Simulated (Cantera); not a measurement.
Charge: 1 mol SiH₄, a varied amount of CH₄, 64 mol H₂, at 27000 Pa.

Cantera equilibrium calculation (NASA polynomials, part measured and part estimated; ideal gas, pure solids and liquids). Candidate condensed phases: C, C₆H₆, C₇H₈, C₈H₁₈, Si, SiC; 87 gas species. Mutual solubility and eutectic melting of coexisting phases are not modelled. Rates play no part.

### Question
What condenses at these points (T in °C, n(CH₄) in mol): (852, 1.5); (777, 1.6); (727, 1.3); (927, 0.39); (877, 1.5); (927, 0.85)?

### Answer
```json
[
 {"T (°C)": "852", "n(CH₄) in mol": "1.5", "condensed phases": "SiC", "Si condensed (%)": "100.0"},
 {"T (°C)": "777", "n(CH₄) in mol": "1.6", "condensed phases": "SiC", "Si condensed (%)": "100.0"},
 {"T (°C)": "727", "n(CH₄) in mol": "1.3", "condensed phases": "SiC", "Si condensed (%)": "100.0"},
 {"T (°C)": "927", "n(CH₄) in mol": "0.39", "condensed phases": "Si + SiC", "Si condensed (%)": "100.0"},
 {"T (°C)": "877", "n(CH₄) in mol": "1.5", "condensed phases": "C + SiC", "Si condensed (%)": "100.0"},
 {"T (°C)": "927", "n(CH₄) in mol": "0.85", "condensed phases": "Si + SiC", "Si condensed (%)": "100.0"}
]
```
